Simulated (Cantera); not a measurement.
**Stirred combustor or abatement burner**

A perfectly stirred reactor is fed with C2H4 : O2 : N2 : H2 = 1 : 5.77 : 21.7 : 0.33 (molar parts), equivalence ratio 0.55, at 53000 Pa; it is adiabatic with a 725 K inlet, and is followed from long to short residence time, starting on the burning branch (τ in s: 0.083, 0.041, 0.021, 0.01, 0.0051, 0.0026, 0.0013, 0.00064, 0.00032, 0.00016, 7.9e-05, 4e-05).

Cantera simulation using GRI-Mech 3.0 (53 species, 325 reactions); the numbers are that mechanism's predictions, not measurements. GRI-Mech 3.0 was tuned for natural gas; its chemistry of ethylene as a main component is partial and can be far from experiment.

```tsv
τ (s)	T (K)	x C2H4	x O2	x N2O	x NO	x H2
0.083	2018	2.70e-6	0.0903	3.16e-7	0.000318	0.000374
0.041	2005	4.18e-6	0.0904	3.28e-7	0.000218	0.000546
0.021	1987	6.22e-6	0.0905	3.19e-7	0.000149	0.000788
0.010	1960	9.66e-6	0.0907	2.90e-7	9.35e-5	0.00116
0.0051	1926	1.46e-5	0.0911	2.58e-7	6.06e-5	0.00161
0.0026	1885	2.28e-5	0.0915	2.26e-7	4.04e-5	0.00215
0.0013	1835	3.77e-5	0.0923	1.96e-7	2.81e-5	0.00277
0.00064	1777	6.69e-5	0.0937	1.71e-7	1.98e-5	0.00343
0.00032	1715	0.000127	0.0961	1.49e-7	1.32e-5	0.00408
0.00016	1648	0.000275	0.101	1.24e-7	7.58e-6	0.00485
7.9e-5	1568	0.000779	0.109	8.35e-8	3.17e-6	0.00647
4.0e-5	725	0.0347	0.200	<1e-12	<1e-12	0.0115
```
x: mole fraction; the columns are a selection and need not sum to one.
